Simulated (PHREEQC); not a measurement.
Part of a PHREEQC output (ion-association model, phreeqc.dat) (species under 1e-09 mol/kgw left out):

```
Initial solution 1.

-----------------------------Solution composition------------------------------

	Elements           Molality       Moles

	B                 1.500e-04   1.500e-04
	F                 2.720e-02   2.720e-02
	N(-3)             9.700e-03   9.700e-03
	S(6)              6.800e-04   6.800e-04
	Si                1.300e-03   1.300e-03

----------------------------Description of solution----------------------------

                                       pH  =   2.967      Charge balance
                                       pe  =   4.000
    Specific Conductance (µS/cm,  37°C)  = 1879
                        Density (g/cm³)  =   0.99374
                               Volume (L)  =   1.00712
                        Activity of water  =   0.999
                 Ionic strength (mol/kgw)  =   1.273e-02
                       Mass of water (kg)  =   1.000e+00
                 Total alkalinity (eq/kg)  =  -1.886e-02
                       Temperature (°C)  =  37.00
                  Electrical balance (eq)  =   7.806e-18
 Percent error, 100*(Cat-|An|)/(Cat+|An|)  =   0.00
                               Iterations  =   9
                                  Total H  = 1.110645e+02
                                  Total O  = 5.550895e+01

----------------------------Distribution of species----------------------------

                                               Log       Log       Log    mole V
   Species          Molality    Activity  Molality  Activity     Gamma  cm³/mol

   H+              1.194e-03   1.079e-03    -2.923    -2.967    -0.044      0.00
   H2O             5.551e+01   9.995e-01     1.744    -0.000     0.000     18.14
B             1.500e-04
   BF4-            1.428e-04   1.270e-04    -3.845    -3.896    -0.051     (0)
   BF3OH-          5.692e-06   5.063e-06    -5.245    -5.296    -0.051     (0)
   BF2(OH)2-       1.026e-06   9.124e-07    -5.989    -6.040    -0.051     (0)
   H3BO3           5.302e-07   5.318e-07    -6.276    -6.274     0.001     40.02
   BF(OH)3-        1.555e-09   1.383e-09    -8.808    -8.859    -0.051     (0)
F             2.720e-02
   HF              1.165e-02   1.169e-02    -1.934    -1.932     0.001     12.96
   F-              6.526e-03   5.790e-03    -2.185    -2.237    -0.052     -1.22
   SiF6-2          1.300e-03   8.236e-04    -2.886    -3.084    -0.198     43.38
   HF2-            3.149e-04   2.801e-04    -3.502    -3.553    -0.051     22.54
   BF4-            1.428e-04   1.270e-04    -3.845    -3.896    -0.051     (0)
   BF3OH-          5.692e-06   5.063e-06    -5.245    -5.296    -0.051     (0)
   BF2(OH)2-       1.026e-06   9.124e-07    -5.989    -6.040    -0.051     (0)
   BF(OH)3-        1.555e-09   1.383e-09    -8.808    -8.859    -0.051     (0)
N(-3)         9.700e-03
   NH4+            9.655e-03   8.530e-03    -2.015    -2.069    -0.054     18.29
   NH4SO4-         4.519e-05   4.020e-05    -4.345    -4.396    -0.051     40.78
   NH3             1.013e-08   1.016e-08    -7.994    -7.993     0.001     24.76
S(6)          6.800e-04
   SO4-2           5.781e-04   3.658e-04    -3.238    -3.437    -0.199     15.95
   HSO4-           5.673e-05   5.046e-05    -4.246    -4.297    -0.051     40.98
   NH4SO4-         4.519e-05   4.020e-05    -4.345    -4.396    -0.051     40.78
Si            1.300e-03
   SiF6-2          1.300e-03   8.236e-04    -2.886    -3.084    -0.198     43.38
   H4SiO4          3.067e-08   3.076e-08    -7.513    -7.512     0.001     51.21

------------------------------Saturation indices-------------------------------

  Phase               SI** log IAP   log K(310 K,   1 atm)

  Chalcedony       -4.09     -7.51   -3.42  SiO2
  H2(g)           -14.01    -17.13   -3.12  H2
  H2O(g)           -1.21     -0.00    1.21  H2O
  NH3(g)           -9.55     -7.99    1.56  NH3
  O2(g)           -51.42    -54.39   -2.97  O2
  Quartz           -3.70     -7.51   -3.81  SiO2
  SiO2(a)          -4.89     -7.51   -2.62  SiO2

**For a gas, SI = log10(fugacity). Fugacity = pressure * phi / 1 atm.
  For ideal gases, phi = 1.
```

Q: What share of the B does its main species hold, and what mean charge does dissolved B carry?

A: BF4- holds 95 % of the B; over all its species the charge per B is -1.00.

No solid was allowed to form. Constants without temperature data keep their 25 °C values here. SiF6-2 is the database's only silicon fluoride. Real BF4- forms and hydrolyses slowly; the run takes it at equilibrium. Rows of some solids may be left out of the saturation table. The pe isn't typed and stays at its default of 4, so the indices of metals, sulfur and redox gases mean little. The printed conductance leaves out ions that have no diffusion coefficient in the database. Solids whose constants lack an enthalpy keep their 25 °C log K in the table.
